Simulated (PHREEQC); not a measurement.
## Spent oxide etchant

Solution (20 °C): 3 mmol/kgw NH4HF2, 0.15 mmol/kgw (NH4)2SiF6 and 0.66 mmol/kgw H3AsO4. Closed to the air; pH follows from the charge balance.

Computed with PHREEQC (ion-association model, wateq4f.dat).

**Question.** Give the saturation index SI = log(IAP/K) of Chalcedony (SiO2), SiO2(a) (SiO2), Quartz (SiO2), before anything precipitates. Which could form?

**Answer.** Chalcedony -2.87; SiO2(a) -3.72; Quartz -2.42. All of them are undersaturated. (pH 3.16.)

SiF6-2 is the database's only silicon fluoride.

A positive SI says that a solid can form, not how fast.
